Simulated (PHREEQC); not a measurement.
PHREEQC input (ion-association model, wateq4f.dat):

```
SOLUTION 1
  temp 34
  units mmol/kgw
  pH 7 charge
  Na 5.4
END
```

Output (species under 1e-10 mol/kgw left out):

```
Initial solution 1.

-----------------------------Solution composition------------------------------

	Elements           Molality       Moles

	Na                5.400e-03   5.400e-03

----------------------------Description of solution----------------------------

                                       pH  =  11.415      Charge balance
                                       pe  =   4.000
                        Activity of water  =   1.000
                 Ionic strength (mol/kgw)  =   5.400e-03
                       Mass of water (kg)  =   1.000e+00
                 Total alkalinity (eq/kg)  =   5.400e-03
                       Temperature (°C)  =  34.00
                  Electrical balance (eq)  =  -3.452e-15
 Percent error, 100*(Cat-|An|)/(Cat+|An|)  =  -0.00
                               Iterations  =   8
                                  Total H  = 1.110178e+02
                                  Total O  = 5.551162e+01

----------------------------Distribution of species----------------------------

                                               Log       Log       Log    mole V
   Species          Molality    Activity  Molality  Activity     Gamma  cm³/mol

   OH-             5.400e-03   4.981e-03    -2.268    -2.303    -0.035     (0)
   H2O             5.551e+01   9.998e-01     1.744    -0.000     0.000     18.12
Na            5.400e-03
   Na+             5.400e-03   4.990e-03    -2.268    -2.302    -0.034     (0)

------------------------------Saturation indices-------------------------------

  Phase               SI** log IAP   log K(307 K,   1 atm)

  H2(g)           -30.83    -34.02   -3.19  H2
  H2O(g)           -1.28     -0.00    1.28  H2O
  O2(g)           -18.58    -21.53   -2.95  O2

**For a gas, SI = log10(fugacity). Fugacity = pressure * phi / 1 atm.
  For ideal gases, phi = 1.
```

Precipitation was switched off in this run. Species that the database lacks are ignored. Rows of some solids may be left out of the saturation table. The pe isn't typed and stays at its default of 4, so the indices of metals, sulfur and redox gases mean little. Solids whose constants lack an enthalpy keep their 25 °C log K in the table.
